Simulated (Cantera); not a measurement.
Counterflow diffusion flame

A counterflow diffusion flame at 1.00 bar, nozzles 20 mm apart: fuel side C2H4 : N2 = 1 : 1.3 (molar parts) at 475 K, oxidiser side O2 : N2 = 0.2 : 0.8 (molar parts) at 598 K, fuel mass flux 1 times the oxidiser's; mixture-averaged transport, no radiation.

Detailed kinetics in Cantera: GRI-Mech 3.0 (53 species, 325 reactions). GRI-Mech 3.0 was tuned for natural gas; its chemistry of ethylene as a main component is partial and can be far from experiment. GRI-Mech 3.0 has no aromatics or soot, which form on the fuel side of real flames. The maximum strain rate includes the flame's own expansion and is several times the mean.

| oxidiser flux (kg/m²/s) | max strain (1/s) | mean strain (1/s) | T max (K) | peak x OH | peak x H | peak x NO | peak x CO | peak x C2H2 |
|---|---|---|---|---|---|---|---|---|
| 0.25 | 188 | 39.2 | 2125 | 0.00690 | 0.00420 | 0.000367 | 0.0761 | 0.0596 |
| 0.35 | 256 | 54.9 | 2108 | 0.00690 | 0.00449 | 0.000351 | 0.0755 | 0.0589 |
| 0.48 | 343 | 75.2 | 2091 | 0.00688 | 0.00476 | 0.000334 | 0.0749 | 0.0581 |
| 0.67 | 468 | 105 | 2073 | 0.00683 | 0.00503 | 0.000313 | 0.0744 | 0.0572 |
| 0.93 | 636 | 146 | 2056 | 0.00676 | 0.00531 | 0.000290 | 0.0740 | 0.0563 |
| 1.3 | 869 | 204 | 2036 | 0.00663 | 0.00557 | 0.000261 | 0.0738 | 0.0550 |
| 1.8 | 1180 | 282 | 2014 | 0.00646 | 0.00579 | 0.000229 | 0.0740 | 0.0534 |
x: mole fraction; the columns are a selection and need not sum to one.
